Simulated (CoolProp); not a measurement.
A single-stage vapour-compression cycle with the fluid: evaporating at 300.15 K (dew point), condensing at 370.15 K (bubble point), superheat 8 K, subcooling 8 K, compressor efficiency 0.75, no pressure losses. The same conditions are run with several fluids, on thermodynamics alone (safety and materials aside).

Model: reference Helmholtz-energy equation of state of each fluid (R1224YDZ: Akasaka 2023; R141b: Lemmon 2006; R236FA: Pan 2012; tetrahydrofuran: Fiedler 2023; R1234ze(E): Thol 2016; cis-2-butene: Lemmon 2005), in CoolProp.

| fluid | cooling COP | pressure ratio | discharge temperature (K) | refrigerating effect (kJ/kg) | volumetric capacity (kJ/m³) |
|---|---|---|---|---|---|
| R1224YDZ | 2.25 | 6.86 | 374.2 | 93.7 | 912 |
| R141b | 2.59 | 7.49 | 390.6 | 156 | 623 |
| R236FA | 1.93 | 6.25 | 372.8 | 68.4 | 1290 |
| tetrahydrofuran | 2.74 | 10.7 | 406.3 | 338 | 226 |
| R1234ze(E) | 1.85 | 5.39 | 383.1 | 77.8 | 2080 |
| cis-2-butene | 2.43 | 5.86 | 388.1 | 252 | 1340 |
